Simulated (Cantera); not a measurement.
What does this Cantera script print?

```python
import numpy as np
import cantera as ct

gas = ct.Solution("gri30.yaml")
gas.TPX = 1548, 1700000, {'C2H6': 0.0021, 'O2': 0.0058, 'N2': 1}
reactor = ct.IdealGasConstPressureReactor(gas, energy="off", clone=False)
net = ct.ReactorNet([reactor])
net.rtol, net.atol = 1e-08, 1e-18
show = ['C2H6', 'O2', 'HCO', 'C2H2', 'C2H4', 'CO']
times = np.geomspace(0.0003, 90, 12)

steps = ct.SolutionArray(gas, extra=["t"])
rows = []
print(f"{'t/s':>10s}{'T/K':>9s}{'P/Pa':>11s}" + "".join(f"{s:>11s}" for s in show))
for t in times:
    while net.time < t:
        t_next = net.step()
        steps.append(gas.state, t=t_next)
    rows.append([np.interp(t, steps.t, y) for y in (steps.T, steps.P, *steps(*show).X.T)])
    print(f"{t:10.3e}{rows[-1][0]:9.1f}{rows[-1][1]:11.4g}" + "".join(f"{x:11.3e}" for x in rows[-1][2:]))
rate = np.gradient(steps.T, steps.t)
print("integrator steps:", len(steps.t))
if steps.T.max() > steps.T[0] + 200:
    print(f"time of steepest temperature rise: {steps.t[rate.argmax()]:.4e} s")
gas.TPX = 1548, 1700000, {'C2H6': 0.0021, 'O2': 0.0058, 'N2': 1}
gas.equilibrate("TP")
print(f"equilibrium (TP): T = {gas.T:.1f} K  " + "  ".join(f"{s} {gas[s].X[0]:.3e}" for s in show))
```

Result:

```
       t/s      T/K       P/Pa       C2H6         O2        HCO       C2H2       C2H4         CO
 3.000e-04   1548.0    1.7e+06  1.984e-08  4.661e-04  1.387e-08  1.701e-06  2.475e-07  3.137e-03
 9.442e-04   1548.0    1.7e+06  3.705e-12  3.570e-06  1.379e-09  1.503e-09  2.365e-11  2.124e-03
 2.971e-03   1548.0    1.7e+06  1.856e-12  2.118e-07  2.439e-10  1.316e-09  1.348e-11  1.971e-03
 9.352e-03   1548.0    1.7e+06  5.318e-13  2.969e-08  6.241e-11  1.292e-09  7.567e-12  1.908e-03
 2.943e-02   1548.0    1.7e+06  1.046e-13  4.887e-09  2.116e-11  1.260e-09  5.170e-12  1.867e-03
 9.262e-02   1548.0    1.7e+06  4.326e-14  3.750e-10  1.305e-11  1.209e-09  4.736e-12  1.828e-03
 2.915e-01   1548.0    1.7e+06  3.327e-14  1.531e-11  1.227e-11  1.086e-09  4.372e-12  1.781e-03
 9.174e-01   1548.0    1.7e+06  2.023e-14  1.222e-11  1.147e-11  7.915e-10  3.207e-12  1.762e-03
 2.887e+00   1548.0    1.7e+06  6.637e-15  1.085e-11  1.092e-11  3.097e-10  1.249e-12  1.761e-03
 9.087e+00   1548.0    1.7e+06  2.930e-16  1.073e-11  1.087e-11  1.693e-11  6.792e-14  1.762e-03
 2.860e+01   1548.0    1.7e+06  1.656e-20  1.068e-11  1.089e-11  2.036e-15  8.078e-18  1.763e-03
 9.000e+01   1548.0    1.7e+06  1.377e-24  1.061e-11  1.089e-11  2.386e-18  9.359e-21  1.763e-03
integrator steps: 2220
equilibrium (TP): T = 1548.0 K  C2H6 9.966e-25  O2 1.059e-11  HCO 1.090e-11  C2H2 1.892e-18  C2H4 7.423e-21  CO 1.764e-03
```

Computed with Cantera and GRI-Mech 3.0 (53 species, 325 reactions). The pressure lies above the range GRI-Mech 3.0 was tuned for (to about 10 atm).
